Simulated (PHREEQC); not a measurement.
## Brine

Consider water at 25 °C with 0.27 mol/kgw Na2SO4, 0.051 mol/kgw KCl and 1.1 mol/kgw MgBr2. Closed to the air; pH follows from the charge balance.

Computed with PHREEQC (Pitzer model, pitzer.dat).

Q: Give the saturation index SI = log(IAP/K) of Epsomite (MgSO4:7H2O), Mirabilite (Na2SO4:10H2O), Halite (NaCl), Hexahydrite (MgSO4:6H2O), Glaserite (NaK3(SO4)2), before anything precipitates. Which could form?

A: Epsomite -0.93; Mirabilite -2.06; Halite -3.31; Hexahydrite -1.17; Glaserite -5.62. All of them are undersaturated.

A positive SI says that a solid can form, not how fast.
